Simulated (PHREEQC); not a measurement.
PHREEQC input (ion-association model, phreeqc.dat):

```
SOLUTION 1
  temp 80
  units mmol/kgw
  pH 7 charge
  P 0.69
  Na 0.28
  Cl 30
  K 30
END
```

Output (species under 1e-08 mol/kgw left out):

```
Initial solution 1.

-----------------------------Solution composition------------------------------

	Elements           Molality       Moles

	Cl                3.000e-02   3.000e-02
	K                 3.000e-02   3.000e-02
	Na                2.800e-04   2.800e-04
	P                 6.900e-04   6.900e-04

----------------------------Description of solution----------------------------

                                       pH  =   3.501      Charge balance
                                       pe  =   4.000
    Specific Conductance (µS/cm,  80°C)  = 10315
                        Density (g/cm³)  =   0.97322
                               Volume (L)  =   1.02989
                        Activity of water  =   0.999
                 Ionic strength (mol/kgw)  =   3.065e-02
                       Mass of water (kg)  =   1.000e+00
                 Total alkalinity (eq/kg)  =  -4.100e-04
                       Temperature (°C)  =  80.00
                  Electrical balance (eq)  =  -1.000e-14
 Percent error, 100*(Cat-|An|)/(Cat+|An|)  =  -0.00
                               Iterations  =   8
                                  Total H  = 1.110142e+02
                                  Total O  = 5.550898e+01

----------------------------Distribution of species----------------------------

                                               Log       Log       Log    mole V
   Species          Molality    Activity  Molality  Activity     Gamma  cm³/mol

   H+              3.667e-04   3.156e-04    -3.436    -3.501    -0.065      0.00
   H2O             5.551e+01   9.990e-01     1.744    -0.000     0.000     18.54
Cl            3.000e-02
   Cl-             3.000e-02   2.485e-02    -1.523    -1.605    -0.082     17.58
K             3.000e-02
   K+              3.000e-02   2.482e-02    -1.523    -1.605    -0.082     10.11
Na            2.800e-04
   Na+             2.800e-04   2.340e-04    -3.553    -3.631    -0.078      0.29
P             6.900e-04
   H2PO4-          6.462e-04   5.427e-04    -3.190    -3.265    -0.076     31.61
   H3PO4           4.356e-05   4.386e-05    -4.361    -4.358     0.003     49.08
   HPO4-2          2.819e-07   1.385e-07    -6.550    -6.859    -0.309      3.62

------------------------------Saturation indices-------------------------------

  Phase               SI** log IAP   log K(353 K,   1 atm)

  H2(g)           -15.22    -18.35   -3.13  H2
  H2O(g)           -0.33     -0.00    0.33  H2O
  Halite           -6.84     -5.24    1.61  NaCl
  O2(g)           -37.59    -40.69   -3.11  O2
  Sylvite          -4.34     -3.21    1.13  KCl

**For a gas, SI = log10(fugacity). Fugacity = pressure * phi / 1 atm.
  For ideal gases, phi = 1.
```

Precipitation was switched off in this run. Complexes and solids missing from the database can't appear. At this temperature some constants are extrapolated from 25 °C, and those without enthalpy data are left unchanged. Rows of some solids may be left out of the saturation table. The pe isn't typed and stays at its default of 4, so the indices of metals, sulfur and redox gases mean little. Solids whose constants lack an enthalpy keep their 25 °C log K in the table.
